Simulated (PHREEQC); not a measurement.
0.21 mol of Quartz (SiO2) reacts with 1 kg of water at 40 °C by the database's rate law, with 1.6 m² per mol, salt factor 1. Oxygen is held at 0.21 atm. CO2 from the air is kept out. Nothing may precipitate in this run.

Base run: PHREEQC, ion-association model, phreeqc.dat. Each further column changes one thing. The table gives pH.

| time (s) | base | surface area ten times larger | temperature from 40 to 55 °C |
|---|---|---|---|
| 3.75e7 | 6.76 | 6.74 | 6.56 |
| 7.50e7 | 6.76 | 6.72 | 6.55 |
| 1.12e8 | 6.76 | 6.71 | 6.55 |
| 1.88e8 | 6.75 | 6.68 | 6.54 |
| 2.25e8 | 6.75 | 6.67 | 6.53 |
| 2.62e8 | 6.75 | 6.66 | 6.53 |
| 3.38e8 | 6.75 | 6.65 | 6.52 |
| 3.75e8 | 6.74 | 6.64 | 6.51 |
| 4.12e8 | 6.74 | 6.63 | 6.51 |
| 4.50e8 | 6.74 | 6.63 | 6.50 |
| 4.88e8 | 6.74 | 6.62 | 6.50 |
| 5.62e8 | 6.73 | 6.62 | 6.49 |
| 6.00e8 | 6.73 | 6.61 | 6.49 |

Constants without temperature data keep their 25 °C values here.
